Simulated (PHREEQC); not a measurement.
Part of a PHREEQC output (ion-association model, wateq4f.dat) (species under 1e-09 mol/kgw left out):

```
Initial solution 1.

-----------------------------Solution composition------------------------------

	Elements           Molality       Moles

	Cl                7.020e-02   7.020e-02
	Fe(3)             1.080e-02   1.080e-02
	Li                5.200e-03   5.200e-03
	S(6)              1.620e-02   1.620e-02

----------------------------Description of solution----------------------------

                                       pH  =   1.321      Charge balance
                                       pe  =   4.000
                        Activity of water  =   0.997
                 Ionic strength (mol/kgw)  =   9.269e-02
                       Mass of water (kg)  =   1.000e+00
                 Total alkalinity (eq/kg)  =  -8.660e-02
                       Temperature (°C)  =  20.00
                  Electrical balance (eq)  =  -8.258e-13
 Percent error, 100*(Cat-|An|)/(Cat+|An|)  =  -0.00
                               Iterations  =  15
                                  Total H  = 1.110776e+02
                                  Total O  = 5.557112e+01

----------------------------Distribution of species----------------------------

                                               Log       Log       Log    mole V
   Species          Molality    Activity  Molality  Activity     Gamma  cm³/mol

   H+              5.761e-02   4.780e-02    -1.239    -1.321    -0.081      0.00
   H2O             5.551e+01   9.974e-01     1.744    -0.001     0.000     18.05
Cl            7.020e-02
   Cl-             6.846e-02   5.281e-02    -1.165    -1.277    -0.113     (0)
   FeCl+2          1.361e-03   5.284e-04    -2.866    -3.277    -0.411     (0)
   FeCl2+          1.861e-04   1.465e-04    -3.730    -3.834    -0.104     (0)
   FeCl3           7.571e-07   7.735e-07    -6.121    -6.112     0.009     (0)
Fe(3)         1.080e-02
   FeSO4+          5.473e-03   4.320e-03    -2.262    -2.364    -0.103     (0)
   Fe+3            2.091e-03   3.893e-04    -2.680    -3.410    -0.730     (0)
   FeHSO4+2        1.449e-03   5.561e-04    -2.839    -3.255    -0.416     (0)
   FeCl+2          1.361e-03   5.284e-04    -2.866    -3.277    -0.411     (0)
   FeCl2+          1.861e-04   1.465e-04    -3.730    -3.834    -0.104     (0)
   Fe(SO4)2-       1.334e-04   1.050e-04    -3.875    -3.979    -0.104     (0)
   FeOH+2          1.001e-04   3.888e-05    -3.999    -4.410    -0.411     (0)
   Fe2(OH)2+4      2.314e-06   5.020e-08    -5.636    -7.299    -1.664     (0)
   FeCl3           7.571e-07   7.735e-07    -6.121    -6.112     0.009     (0)
   Fe(OH)2+        2.789e-07   2.215e-07    -6.554    -6.655    -0.100     (0)
   Fe3(OH)4+5      1.477e-09   3.715e-12    -8.831   -11.430    -2.599     (0)
Li            5.200e-03
   Li+             5.174e-03   4.145e-03    -2.286    -2.382    -0.096     (0)
   LiSO4-          2.596e-05   2.050e-05    -4.586    -4.688    -0.103     (0)
S(6)          1.620e-02
   HSO4-           6.042e-03   4.731e-03    -2.219    -2.325    -0.106     (0)
   FeSO4+          5.473e-03   4.320e-03    -2.262    -2.364    -0.103     (0)
   SO4-2           2.943e-03   1.133e-03    -2.531    -2.946    -0.415     (0)
   FeHSO4+2        1.449e-03   5.561e-04    -2.839    -3.255    -0.416     (0)
   Fe(SO4)2-       1.334e-04   1.050e-04    -3.875    -3.979    -0.104     (0)
   LiSO4-          2.596e-05   2.050e-05    -4.586    -4.688    -0.103     (0)

------------------------------Saturation indices-------------------------------

  Phase               SI** log IAP   log K(293 K,   1 atm)

  Fe(OH)2.7Cl.3     2.81     -0.23   -3.04  Fe(OH)2.7Cl0.3
  Fe(OH)3(a)       -4.34      0.55    4.89  Fe(OH)3
  Goethite          1.37      0.55   -0.82  FeOOH
  H2(g)           -10.64    -13.77   -3.13  H2
  H2O(g)           -1.64     -0.00    1.64  H2O
  Hematite          4.72      1.10   -3.62  Fe2O3
  JarositeH        -4.83     -9.53   -4.70  (H3O)Fe3(SO4)2(OH)6
  Maghemite        -5.29      1.10    6.39  Fe2O3
  O2(g)           -63.63    -66.48   -2.85  O2

**For a gas, SI = log10(fugacity). Fugacity = pressure * phi / 1 atm.
  For ideal gases, phi = 1.
```

What share of the Cl does its main species hold, and what mean charge does dissolved Cl carry?

Cl- holds 98 % of the Cl; over all its species the charge per Cl is -0.93.

This is a speciation only: nothing precipitates in the calculation. The solution is supersaturated, for example in Hematite (slow to form), Goethite (slow to form), so a real one may precipitate; this is no full list. Complexes and solids missing from the database can't appear. Rows of some solids may be left out of the saturation table. The pe isn't typed and stays at its default of 4, so the indices of metals, sulfur and redox gases mean little.
